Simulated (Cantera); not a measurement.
**Premixed flame**

A freely propagating, adiabatic, planar premixed flame of C₂H₆ : O₂ : N₂ = 1 : 2.5 : 8.75 (molar parts), equivalence ratio 1.4, unburnt at 625 K and 5.00 bar; unity-Lewis-number transport, grid criteria slope 0.08 and curve 0.16, no radiation.

Computed with Cantera and GRI-Mech 3.0 (53 species, 325 reactions). Unity Lewis numbers drop preferential diffusion, which matters most where H2 and H carry the flame. Burning velocities carry a grid error of a few per cent, more on coarse grids.

```csv
z (mm),T (K),u (m/s),x C₂H₆,x O₂,x HCO,x NO,x H₂,x HCN
-0.305,626,0.642,0.0815,0.204,<1e-8,<1e-8,5.27e-5,4.54e-8
-0.204,634,0.651,0.0810,0.203,<1e-8,5.95e-8,0.000369,3.18e-7
-0.153,657,0.675,0.0794,0.200,<1e-8,2.32e-7,0.00125,1.08e-6
-0.102,772,0.802,0.0710,0.185,<1e-8,1.71e-6,0.00589,5.08e-6
-0.0509,1249,1.35,0.0358,0.121,6.14e-7,1.97e-5,0.0256,2.21e-5
-0.0255,1658,1.87,0.00999,0.0677,1.49e-5,4.42e-5,0.0412,3.78e-5
0,2026,2.34,0.000302,0.0244,2.90e-5,7.45e-5,0.0483,5.74e-5
0.0255,2195,2.54,1.01e-6,0.00654,1.12e-5,0.000116,0.0482,6.35e-5
0.0509,2247,2.60,1.62e-8,0.00194,2.88e-6,0.000150,0.0491,5.11e-5
0.102,2280,2.64,<1e-8,0.000444,6.16e-7,0.000184,0.0509,2.80e-5
0.204,2303,2.66,<1e-8,0.000149,3.26e-7,0.000204,0.0517,1.12e-5
0.407,2320,2.67,<1e-8,5.25e-5,1.96e-7,0.000211,0.0519,3.80e-6
0.814,2328,2.68,<1e-8,2.14e-5,1.28e-7,0.000212,0.0520,1.21e-6
```
x: mole fraction of selected species; z is measured from the peak of heat release.

```yaml
laminar_burning_velocity: 64.1 cm/s
thermal_thickness: 0.102 mm
peak x(HCO): 3.01e-5
peak x(H₂): 0.0520
peak x(HCN): 6.44e-5
grid_points: 148
```
